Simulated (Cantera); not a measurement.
Source: NASA polynomial tables (part measured, part estimated), evaluated in Cantera. Values are per mole of reaction as written; species without (g) are pure solids or liquids, kept so even where they would boil at 1 bar.

2 NF3(g) + 6 O(g) + 6 B = 2 B3O3F3(g) + N2(g)

```tsv
T (K)	ΔH° (kJ)	ΔS° (J/K)	ΔG° (kJ)	log10 K	condensed phases
300	-5962.0	-646.7	-5768.0	1004.28	B(s)
2275	-6026.0	-718.4	-4391.8	100.83	B(s)
2300	-6026.9	-718.8	-4373.8	99.33	B(s)
2325	-6027.9	-719.2	-4355.8	97.86	B(s)
2350	-6028.8	-719.6	-4337.8	96.42	B(s)
2375	___	___	___	___	B(l)
2400	-6332.3	-848.7	-4295.4	93.49	B(l)
2425	-6333.4	-849.2	-4274.2	92.06	B(l)
2450	___	___	___	___	B(l)
2475	___	___	___	___	B(l)
```

Task: Complete the blanks.

Result: 
- 2375, ΔH° (kJ): -6331.2
- 2375, ΔS° (J/K): -848.2
- 2375, ΔG° (kJ): -4316.6
- 2375, log10 K: 94.94
- 2450, ΔH° (kJ): -6334.6
- 2450, ΔS° (J/K): -849.6
- 2450, ΔG° (kJ): -4253.0
- 2450, log10 K: 90.67
- 2475, ΔH° (kJ): -6335.7
- 2475, ΔS° (J/K): -850.1
- 2475, ΔG° (kJ): -4231.7
- 2475, log10 K: 89.31
